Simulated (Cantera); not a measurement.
A closed system holds: 1 mol Si3N4, 0.78 mol H2O, a varied amount of H2, 0.042 mol CO2, at 0.0720 bar.

These are equilibrium values from Cantera (NASA tables, ideal gas, pure condensed phases), not measurements of a reactor. Candidate condensed phases: C, C6H6, C7H8, C8H18, H2O, Si, SiC, SiO2, Si2N2O, Si3N4; 151 gas species. Mutual solubility and eutectic melting of coexisting phases are not modelled. Kinetics and transport are ignored.

What condenses at these points (T in K, n(H2) in mol): (1473, 78); (1373, 15); (1223, 1.2); (1123, 180); (1623, 410); (1073, 15); (1523, 410); (1323, 1.2)?


```
T (K)  n(H2) in mol           condensed phases  Si condensed (%)
-----  ------------  -------------------------  ----------------
1473             78       SiC + Si2N2O + Si3N4             100.0
1373             15       SiC + Si2N2O + Si3N4             100.0
1223            1.2         C + Si2N2O + Si3N4             100.0
1123            180             Si2N2O + Si3N4             100.0
1623            410          Si + SiC + Si2N2O              94.8
1073             15             Si2N2O + Si3N4             100.0
1523            410  Si + SiC + Si2N2O + Si3N4              99.7
1323            1.2         C + Si2N2O + Si3N4             100.0
```
